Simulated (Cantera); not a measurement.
A perfectly stirred reactor is fed with C2H6 : O2 : N2 = 0.016 : 0.014 : 1 (molar parts), equivalence ratio 4.0, at 4.93 atm; it is held at 1450 K, and followed from long to short residence time.

Model: GRI-Mech 3.0 (53 species, 325 reactions), integrated in Cantera.

### Question
Predict: x(C2H6) at τ = 1.00 s; x(O2) at τ = 1.00 s; x(H2) at τ = 1.00 s; x(H2O) at τ = 1.00 s; x(C2H6) at τ = 24.0 ms; x(O2) at τ = 24.0 ms; x(H2) at τ = 24.0 ms; x(H2O) at τ = 24.0 ms.

### Answer
```
Item                       Value
----------------------  --------
x(C2H6) at τ = 1.00 s    2.74e-5
x(O2) at τ = 1.00 s     0.000204
x(H2) at τ = 1.00 s       0.0184
x(H2O) at τ = 1.00 s      0.0105
x(C2H6) at τ = 24.0 ms  0.000222
x(O2) at τ = 24.0 ms     0.00113
x(H2) at τ = 24.0 ms      0.0199
x(H2O) at τ = 24.0 ms    0.00984
```
